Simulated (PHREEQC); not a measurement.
Dissolve 0.093 mol NaOH, 5.4e-05 mol K2SiO3 and 0.2 mol K3PO4 per kg of water at 40 °C. Closed to the air; pH follows from the charge balance.

Model: ion-association model, wateq4f.dat, run in PHREEQC.

### Question
Give the saturation index SI = log(IAP/K) of Quartz (SiO2), SiO2(a) (SiO2), Chalcedony (SiO2), before anything precipitates. Which could form?

### Answer
Quartz -3.78; SiO2(a) -4.96; Chalcedony -4.16. All of them are undersaturated. (pH 12.33.)

The ionic strength is past about 0.7 mol/kgw, beyond the range of this activity model, so the values are rough. H3PO4, which wateq4f.dat lacks, is added to it with the constant of phreeqc.dat. At this temperature some constants are extrapolated from 25 °C, and those without enthalpy data are left unchanged.
